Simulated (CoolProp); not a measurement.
The fluid at 293.15 K and 0.0916 MPa is throttled through a valve to 0.038 MPa with no heat exchange. The same conditions are run with several fluids, on thermodynamics alone (safety and materials aside).

The numbers come from the reference Helmholtz-energy equation of state of each fluid (R1234ze(Z): Akasaka 2019; normal hydrogen: Leachman 2009; dry air: Lemmon 2000; oxygen: Schmidt 1985; R1336mzz(E): Akasaka 2023) in CoolProp. Blends and air are pseudo-pure fits.

```json
[
 {"fluid": "R1234ze(Z)", "temperature change (K)": "-2.3", "final density (kg/m³)": "1.82"},
 {"fluid": "normal hydrogen", "temperature change (K)": "[?]", "final density (kg/m³)": "0.0314"},
 {"fluid": "dry air", "temperature change (K)": "-0.1", "final density (kg/m³)": "[?]"},
 {"fluid": "oxygen", "temperature change (K)": "-0.1", "final density (kg/m³)": "[?]"},
 {"fluid": "R1336mzz(E)", "temperature change (K)": "[?]", "final density (kg/m³)": "[?]"}
]
```

Question: What belongs in the gaps?

Answer: 
- normal hydrogen, temperature change (K): +0.0
- dry air, final density (kg/m³): 0.452
- oxygen, final density (kg/m³): 0.499
- R1336mzz(E), temperature change (K): -1.4
- R1336mzz(E), final density (kg/m³): 2.61
